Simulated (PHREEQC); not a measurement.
4.2 g of hydrous ferric oxide (600 m²/g; 0.2 weak and 0.005 strong sites per Fe, Dzombak-Morel constants, diffuse double layer) in 1 kg of water with 0.005 mol/kgw of an inert sodium salt and 0.0035 mol MgCl2, at 25 °C; the pH is set by adding NaOH or the inert anion's acid. Oxygen alone is held at its pressure in air (log pO2 = -0.68). The system is closed to CO2. No solid was allowed to form.

Base run: PHREEQC, ion-association model, wateq4f.dat. Each further column changes one thing. The table gives surface charge σ (C/m²).

```csv
pH,base,background salt from 0.005 to 0.0005 mol/kgw,oxide from 4.2 to 21 g/kgw,0.018 mol/kgw BaCl2 added
4,0.247,0.233,0.276,0.310
5.33,0.105,…,0.116,0.162
6,0.060,0.053,0.064,0.102
6.67,0.031,0.027,0.032,0.060
8,0.010,0.008,0.003,0.022
9.33,-0.004,-0.003,-0.019,0.007
10,-0.014,…,…,0.004
10.67,-0.031,…,…,0.004
12,-0.086,-0.083,-0.229,0.001
```

Complete the blanks.


- 5.33, background salt from 0.005 to 0.0005 mol/kgw: 0.094
- 10, background salt from 0.005 to 0.0005 mol/kgw: -0.012
- 10, oxide from 4.2 to 21 g/kgw: -0.040
- 10.67, background salt from 0.005 to 0.0005 mol/kgw: -0.026
- 10.67, oxide from 4.2 to 21 g/kgw: -0.079

 In at least one series the solution becomes supersaturated in solids that the run did not let form, among them Brucite.
